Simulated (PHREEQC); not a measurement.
## Alkaline etch or developer: an equilibrium model

A solution holds 0.0031 mol/kgw NH3 and 0.0037 mol/kgw NaAlO2, at 25 °C. Closed to the air; pH follows from the charge balance.

Computed with PHREEQC (ion-association model, wateq4f.dat).

Problem. Give the saturation index SI = log(IAP/K) of Al(OH)3(a) (Al(OH)3), Gibbsite (Al(OH)3), Boehmite (AlOOH), before anything precipitates. Which could form?

Solution. Al(OH)3(a) -0.95; Gibbsite +1.74; Boehmite +1.27. Supersaturated: Gibbsite, Boehmite. (pH 10.35.)

A positive SI says that a solid can form, not how fast.
